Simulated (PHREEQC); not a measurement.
LiOH is added in steps, without added water, to 1 kg of water holding 0.0033 mol/kgw Na2HAsO4, 0.00087 mol/kgw HCl and 0.00012 mol/kgw CaCl2, at 20 °C. Oxygen is held at 0.21 atm. CO2 from the air is kept out. Only these solids could form: Portlandite, Ca3(AsO4)2:4w, Halite.

Base run: PHREEQC, ion-association model, wateq4f.dat. Each further column changes one thing. The table gives pH.

```csv
LiOH added (mol),base,0.00014 mol/kgw H2SeO4 added,diluted 2-fold with water,HCl from 0.00087 to 0.0013 mol/kgw,no solid may form
0,7.49,7.31,7.52,…,7.49
0.0004687,7.89,7.62,9.51,7.51,7.89
0.0008437,8.92,…,10.54,…,8.92
0.001313,10.39,9.95,10.88,9.24,10.39
0.001687,10.67,10.47,11.05,10.33,10.67
0.002156,10.88,10.76,11.20,…,10.88
0.002531,11.01,10.91,11.29,10.86,11.01
0.003,11.13,11.06,11.39,11.02,11.13
```

Q: Complete the blanks.

A: 
- 0, HCl from 0.00087 to 0.0013 mol/kgw: 7.23
- 0.0008437, 0.00014 mol/kgw H2SeO4 added: 8.02
- 0.0008437, HCl from 0.00087 to 0.0013 mol/kgw: 7.83
- 0.002156, HCl from 0.00087 to 0.0013 mol/kgw: 10.69

The database has no arsenate complexes of Ca.
